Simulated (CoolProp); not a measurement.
A single-stage vapour-compression cycle with the fluid: evaporating at 303.15 K (dew point), condensing at 339.15 K (bubble point), superheat 10 K, subcooling 0 K, compressor efficiency 0.9, no pressure losses. The same conditions are run with several fluids, on thermodynamics alone (safety and materials aside).

Values from CoolProp's reference Helmholtz-energy equation of state of each fluid (n-perfluoropentane: Gao 2022; sulfur dioxide: Gao 2016; R21: Platzer 1990; R1234ze(Z): Akasaka 2019; R22: Kamei 1995; R123: Younglove 1994). The equations of Platzer and Polt are older, rougher fits.

```csv
fluid,cooling COP,pressure ratio,discharge temperature (K),refrigerating effect (kJ/kg),volumetric capacity (kJ/m³)
n-perfluoropentane,(withheld),3.15,339.2,59.3,719
sulfur dioxide,6.46,(withheld),393.1,307,3740
R21,(withheld),2.83,(withheld),195,1750
R1234ze(Z),(withheld),2.88,350.1,(withheld),1620
R22,(withheld),2.31,365.0,136,6480
R123,6.60,3.09,347.7,139,929
```

Q: What belongs in the gaps?

A: 
- n-perfluoropentane, cooling COP: 5.62
- sulfur dioxide, pressure ratio: 2.78
- R21, cooling COP: 6.66
- R21, discharge temperature (K): 366.4
- R1234ze(Z), cooling COP: 6.47
- R1234ze(Z), refrigerating effect (kJ/kg): 164
- R22, cooling COP: 5.68

The compression ends wet for: n-perfluoropentane.
